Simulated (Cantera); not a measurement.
A Cantera script and what it prints.

```python
import numpy as np
import cantera as ct

gas_names = """
    Fe FeO Fe(OH)2 H HO2 H2 H2O H2O2 H2S H2SO4 O OH O2 O3 S SH SO SO2 SO3 S2 S2O S8
""".split()
cond_names = """
    Fe(a) Fe(c) Fe(d) Fe(L) FeO(s) FeO(L) Fe(OH)2(s) Fe(OH)3(s) FeS(a) FeS(b) FeS(c) FeS(L) FeSO4(s)
    FeS2(s) Fe2O3(s) Fe2S3O12(s) Fe3O4(s) H2O(s) H2O(L) H2SO4(L) S(cr1) S(cr2) S(L)
""".split()


# ... load() reads the species with a 1 bar reference pressure and builds the phases ...
atoms = {
    'FeS': {'Fe': 1, 'S': 1},
    'O2': {'O': 2},
    'H2O': {'H': 2, 'O': 1},
}
top_T = {'FeSO4(s)': 950, 'FeS2(s)': 1010, 'Fe2O3(s)': 1830, 'Fe2S3O12(s)': 1100, 'Fe3O4(s)': 1870}  # K; cautious upper limits of use, not melting points


# ... equilibrate(T, P, feed) seeds the gas with the atoms and calls Mixture.equilibrate('TP', solver="gibbs", rtol=1e-10, max_steps=50000) ...
results = []
P = 1000  # Pa
for T in [675, 700, 725, 750, 775, 800, 825, 850, 875, 900, 925, 950, 975]:
    for m in [0.44, 1.2, 1.9, 2.7, 3.4, 4.2, 5, 5.7, 6.5]:
        feed = {'FeS': 1, 'O2': m, 'H2O': 0.34}  # mol
        mix = equilibrate(T, P, feed)
        results.append((T, P, feed, dict(zip(mix.species_names, mix.species_moles))))

for T, P, feed, n in results:
    print(f"{T:7g} {feed['O2']:10.4g}  " + (" + ".join(c for c in cond_names if n.get(c, 0) > 1e-12) or "gas only"))
```

It prints:

```
    675       0.44  FeS2(s) + Fe3O4(s)
    675        1.2  FeS2(s) + Fe3O4(s)
    675        1.9  FeSO4(s) + Fe2O3(s)
    675        2.7  Fe2O3(s) + Fe2S3O12(s)
    675        3.4  Fe2O3(s) + Fe2S3O12(s)
    675        4.2  Fe2O3(s) + Fe2S3O12(s)
    675          5  Fe2O3(s) + Fe2S3O12(s)
    675        5.7  Fe2O3(s) + Fe2S3O12(s)
    675        6.5  Fe2O3(s) + Fe2S3O12(s)
    700       0.44  FeS2(s) + Fe3O4(s)
    700        1.2  FeS2(s) + Fe3O4(s)
    700        1.9  FeSO4(s) + Fe2O3(s)
    700        2.7  Fe2O3(s) + Fe2S3O12(s)
    700        3.4  Fe2O3(s) + Fe2S3O12(s)
    700        4.2  Fe2O3(s) + Fe2S3O12(s)
    700          5  Fe2O3(s) + Fe2S3O12(s)
    700        5.7  Fe2O3(s) + Fe2S3O12(s)
    700        6.5  Fe2O3(s) + Fe2S3O12(s)
    725       0.44  FeS2(s) + Fe3O4(s)
    725        1.2  FeS2(s) + Fe3O4(s)
    725        1.9  Fe2O3(s) + Fe2S3O12(s)
    725        2.7  Fe2O3(s) + Fe2S3O12(s)
    725        3.4  Fe2O3(s) + Fe2S3O12(s)
    725        4.2  Fe2O3(s) + Fe2S3O12(s)
    725          5  Fe2O3(s) + Fe2S3O12(s)
    725        5.7  Fe2O3(s) + Fe2S3O12(s)
    725        6.5  Fe2O3(s) + Fe2S3O12(s)
    750       0.44  FeS2(s) + Fe3O4(s)
    750        1.2  FeS2(s) + Fe3O4(s)
    750        1.9  Fe2O3(s) + Fe2S3O12(s)
    750        2.7  Fe2O3(s) + Fe2S3O12(s)
    750        3.4  Fe2O3(s) + Fe2S3O12(s)
    750        4.2  Fe2O3(s) + Fe2S3O12(s)
    750          5  Fe2O3(s) + Fe2S3O12(s)
    750        5.7  Fe2O3(s) + Fe2S3O12(s)
    750        6.5  Fe2O3(s) + Fe2S3O12(s)
    775       0.44  FeS2(s) + Fe3O4(s)
    775        1.2  FeS2(s) + Fe3O4(s)
    775        1.9  Fe2O3(s) + Fe2S3O12(s)
    775        2.7  Fe2O3(s) + Fe2S3O12(s)
    775        3.4  Fe2O3(s) + Fe2S3O12(s)
    775        4.2  Fe2O3(s) + Fe2S3O12(s)
    775          5  Fe2O3(s) + Fe2S3O12(s)
    775        5.7  Fe2O3(s) + Fe2S3O12(s)
    775        6.5  Fe2O3(s) + Fe2S3O12(s)
    800       0.44  FeS(c) + Fe3O4(s)
    800        1.2  FeS2(s) + Fe3O4(s)
    800        1.9  Fe2O3(s) + Fe2S3O12(s)
    800        2.7  Fe2O3(s) + Fe2S3O12(s)
    800        3.4  Fe2O3(s) + Fe2S3O12(s)
    800        4.2  Fe2O3(s) + Fe2S3O12(s)
    800          5  Fe2O3(s) + Fe2S3O12(s)
    800        5.7  Fe2O3(s) + Fe2S3O12(s)
    800        6.5  Fe2O3(s) + Fe2S3O12(s)
    825       0.44  FeS(c) + Fe3O4(s)
    825        1.2  FeS(c) + Fe3O4(s)
    825        1.9  Fe2O3(s)
    825        2.7  Fe2O3(s) + Fe2S3O12(s)
    825        3.4  Fe2O3(s)
    825        4.2  Fe2O3(s)
    825          5  Fe2O3(s)
    825        5.7  Fe2O3(s)
    825        6.5  Fe2O3(s)
    850       0.44  FeS(c) + Fe3O4(s)
    850        1.2  FeS(c) + Fe3O4(s)
    850        1.9  Fe2O3(s)
    850        2.7  Fe2O3(s)
    850        3.4  Fe2O3(s)
    850        4.2  Fe2O3(s)
    850          5  Fe2O3(s)
    850        5.7  Fe2O3(s)
    850        6.5  Fe2O3(s)
    875       0.44  FeS(c) + Fe3O4(s)
    875        1.2  FeS(c) + Fe3O4(s)
    875        1.9  Fe2O3(s)
    875        2.7  Fe2O3(s)
    875        3.4  Fe2O3(s)
    875        4.2  Fe2O3(s)
    875          5  Fe2O3(s)
    875        5.7  Fe2O3(s)
    875        6.5  Fe2O3(s)
    900       0.44  FeS(c) + Fe3O4(s)
    900        1.2  FeS(c) + Fe3O4(s)
    900        1.9  Fe2O3(s)
    900        2.7  Fe2O3(s)
    900        3.4  Fe2O3(s)
    900        4.2  Fe2O3(s)
    900          5  Fe2O3(s)
    900        5.7  Fe2O3(s)
    900        6.5  Fe2O3(s)
    925       0.44  FeS(c) + Fe3O4(s)
    925        1.2  FeS(c) + Fe3O4(s)
    925        1.9  Fe2O3(s)
    925        2.7  Fe2O3(s)
    925        3.4  Fe2O3(s)
    925        4.2  Fe2O3(s)
    925          5  Fe2O3(s)
    925        5.7  Fe2O3(s)
    925        6.5  Fe2O3(s)
    950       0.44  FeS(c) + Fe3O4(s)
    950        1.2  FeS(c) + Fe3O4(s)
    950        1.9  Fe2O3(s)
    950        2.7  Fe2O3(s)
    950        3.4  Fe2O3(s)
    950        4.2  Fe2O3(s)
    950          5  Fe2O3(s)
    950        5.7  Fe2O3(s)
    950        6.5  Fe2O3(s)
    975       0.44  FeS(c) + Fe3O4(s)
    975        1.2  FeS(c) + Fe3O4(s)
    975        1.9  Fe2O3(s)
    975        2.7  Fe2O3(s)
    975        3.4  Fe2O3(s)
    975        4.2  Fe2O3(s)
    975          5  Fe2O3(s)
    975        5.7  Fe2O3(s)
    975        6.5  Fe2O3(s)
```

Method: chemical equilibrium by Gibbs-energy minimisation in Cantera with the NASA 1993 tables (ideal gas, pure condensed phases). FeS: taken at fixed stoichiometry.
